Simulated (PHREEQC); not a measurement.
A solution holds 0.00023 mol/kgw CuSO4, 0.00012 mol/kgw HNO3 and 8.6e-06 mol/kgw FeCl3, at 20 °C and 50 atm. Closed to the air; pH follows from the charge balance.

Equilibrium calculation in PHREEQC: ion-association model, phreeqc.dat.

Problem. Give the saturation index SI = log(IAP/K) of Hematite (Fe2O3), Goethite (FeOOH), before anything precipitates. Which could form?

Solution. Hematite +12.60; Goethite +5.31. Supersaturated: Hematite, Goethite. (pH 3.90.)

Under pressure, the constants of complexes without a molar volume in the database are unreliable.

A positive SI says that a solid can form, not how fast.
